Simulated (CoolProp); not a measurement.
200 sccm (0 °C, 1 atm) of nitrogen bubbles through liquid diethyl ether at 288 K and leaves saturated at a total pressure of 0.15 MPa (ideal gas phase). Each further row changes one setting.

Values from CoolProp's reference Helmholtz-energy equation of state, Thol 2014.

```tsv
case	vapour pressure (kPa)	mole fraction of vapour	delivery (mg/min)	delivery (sccm)	change of delivery for a bath 1 K warmer (%)
as stated	47.7	0.318	309	93.3	6.3
bath temperature 293 K	58.5	0.390	423	128	6.8
total pressure 0.3 MPa	47.7	0.159	125	37.8	5.1
```
